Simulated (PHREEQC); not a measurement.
Part of a PHREEQC output (ion-association model, phreeqc.dat) (species under 1e-09 mol/kgw left out):

```
Initial solution 1.

-----------------------------Solution composition------------------------------

	Elements           Molality       Moles

	C(4)              2.500e-01   2.500e-01
	K                 5.138e-01   5.138e-01
	S(6)              6.900e-03   6.900e-03

----------------------------Description of solution----------------------------

                                       pH  =  11.486      Charge balance
                                       pe  =   4.000
    Specific Conductance (µS/cm,  25°C)  = 41781
                        Density (g/cm³)  =   1.02783
                               Volume (L)  =   1.00780
                        Activity of water  =   0.987
                 Ionic strength (mol/kgw)  =   7.606e-01
                       Mass of water (kg)  =   1.000e+00
                 Total alkalinity (eq/kg)  =   5.000e-01
                       Total CO2 (mol/kg)  =   2.500e-01
                       Temperature (°C)  =  25.00
                  Electrical balance (eq)  =   4.041e-14
 Percent error, 100*(Cat-|An|)/(Cat+|An|)  =   0.00
                               Iterations  =   9
                                  Total H  = 1.110226e+02
                                  Total O  = 5.628892e+01

----------------------------Distribution of species----------------------------

                                               Log       Log       Log    mole V
   Species          Molality    Activity  Molality  Activity     Gamma  cm³/mol

   OH-             5.102e-03   3.060e-03    -2.292    -2.514    -0.222     -2.49
   H2O             5.551e+01   9.869e-01     1.744    -0.006     0.000     18.07
C(4)          2.500e-01
   CO3-2           2.449e-01   4.903e-02    -0.611    -1.310    -0.699     -1.74
   HCO3-           5.102e-03   3.413e-03    -2.292    -2.467    -0.175     27.23
   CO2             2.131e-08   2.538e-08    -7.671    -7.595     0.076     34.43
K             5.138e-01
   K+              5.113e-01   3.148e-01    -0.291    -0.502    -0.211      9.71
   KSO4-           2.511e-03   1.680e-03    -2.600    -2.775    -0.175     34.90
S(6)          6.900e-03
   SO4-2           4.389e-03   7.594e-04    -2.358    -3.120    -0.762     17.69
   KSO4-           2.511e-03   1.680e-03    -2.600    -2.775    -0.175     34.90

------------------------------Saturation indices-------------------------------

  Phase               SI** log IAP   log K(298 K,   1 atm)

  CO2(g)           -6.13     -7.60   -1.47  CO2
  H2(g)           -31.02    -34.12   -3.10  H2
  H2O(g)           -1.51     -0.01    1.50  H2O
  O2(g)           -21.25    -24.15   -2.89  O2

**For a gas, SI = log10(fugacity). Fugacity = pressure * phi / 1 atm.
  For ideal gases, phi = 1.
```

Q: What share of the C does its main species hold, and what mean charge does dissolved C carry?

A: CO3-2 holds 98 % of the C; over all its species the charge per C is -1.98.

This is a speciation only: nothing precipitates in the calculation. Caution: at this ionic strength the ion-association model is outside its range; a Pitzer model would be the better tool where its parameters exist. Rows of some solids may be left out of the saturation table. The pe isn't typed and stays at its default of 4, so the indices of metals, sulfur and redox gases mean little.
